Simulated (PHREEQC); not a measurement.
A made-up water analysis in mg/kgw, 70 °C, pH 7.44, pe -1:

```
constituent         mg/kgw
------------------  ------
Na                    7080
K                     2.83
Ca                     122
Mg                     227
Cl                    9540
S(6) as SO4           2140
Alkalinity as HCO3    1060
Fe(2)                 31.2
Ba                    2.75
Zn                      21
Sr                    35.1
```

Valence states are taken as typed.

Model: ion-association model, phreeqc.dat, run in PHREEQC.

Precipitation was switched off in this run.

Question: Predict the ionic strength.

Answer: ionic strength 0.341 mol/kgw.

Question: In which forms is Ca present?

Answer: Ca+2 80 %, CaSO4 13 %, CaHCO3+ 4.7 %, CaCO3 2.2 % of the Ca.

The solution is supersaturated, for example in Siderite, Barite, so a real one may precipitate; this is no full list. Constants without temperature data keep their 25 °C values here. The database's zinc carbonate complexes are estimates, stronger than later reviews accept.
